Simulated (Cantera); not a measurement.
Cantera run:

```python
import numpy as np
import cantera as ct

gas_names = [...]  # 95 gases of nasa_gas.yaml made of C, F, H
cond_names = """
    C(gr) C6H6(L) C7H8(L) C8H18(L),n-octa
""".split()


# ... load() reads the species with a 1 bar reference pressure and builds the phases ...
atoms = {
    'c-C4F8': {'C': 4, 'F': 8},
    'H2': {'H': 2},
}
top_T = {'C(gr)': 4500}  # K; cautious upper limits of use, not melting points


# ... equilibrate(T, P, feed) seeds the gas with the atoms and calls Mixture.equilibrate('TP', solver="vcs", rtol=1e-11, max_steps=5000) ...
results = []
feed = {'c-C4F8': 1, 'H2': 0.39}  # mol
P = 100000  # Pa
for T in [1950, 2050, 2150, 2250, 2350, 2450, 2550, 2650, 2750, 2850]:
    mix = equilibrate(T, P, feed)
    results.append((T, P, feed, dict(zip(mix.species_names, mix.species_moles))))

top = {s: max(r[3][s] / sum(r[3][g] for g in gas_names) for r in results) for s in gas_names}
cols = sorted((s for s in top if top[s] > 0.0001), key=lambda s: -top[s])[:7]
seen = [c for c in cond_names if any(r[3].get(c, 0) > 1e-12 for r in results)]
print("log10 of partial pressures in bar; condensed amounts in mol")
print(f"{'T/K':>10s}" + "".join(f"{s[:9]:>10s}" for s in cols + seen))
for T, P, feed, n in results:
    ng = sum(n[g] for g in gas_names)
    print(f"{T:10.4g}" + "".join(f"{np.log10(max(n[s] / ng * P / 1e5, 1e-99)):10.3f}" for s in cols)
          + "".join(f"{n.get(c, 0):10.4g}" for c in seen))
```

It prints:

```
log10 of partial pressures in bar; condensed amounts in mol
       T/K       CF4       CF2        HF         F       CF3        CF      C2F2     C(gr)
      1950    -0.160    -2.218    -0.522    -3.199    -2.808    -5.643    -7.450     2.186
      2050    -0.166    -1.860    -0.524    -2.787    -2.518    -5.015    -6.818     2.176
      2150    -0.177    -1.540    -0.529    -2.413    -2.261    -4.449    -6.249     2.156
      2250    -0.197    -1.255    -0.537    -2.076    -2.034    -3.936    -5.735     2.119
      2350    -0.231    -1.003    -0.550    -1.771    -1.839    -3.471    -5.274     2.058
      2450    -0.289    -0.785    -0.572    -1.498    -1.680    -3.052    -4.865     1.962
      2550    -0.380    -0.604    -0.604    -1.255    -1.562    -2.676    -4.507     1.822
      2650    -0.518    -0.464    -0.646    -1.044    -1.494    -2.342    -4.203     1.639
      2750    -0.715    -0.369    -0.695    -0.866    -1.483    -2.051    -3.956     1.442
      2850    -0.977    -0.321    -0.743    -0.720    -1.532    -1.799    -3.767     1.284
```

Method: chemical equilibrium by Gibbs-energy minimisation in Cantera with the NASA 1993 tables (ideal gas, pure condensed phases). The feed counts by its element totals alone. The tables' values for C2F4 are old estimates; treat these amounts as uncertain. Gases not in the tables: C2F6 and larger saturated fluorocarbons.
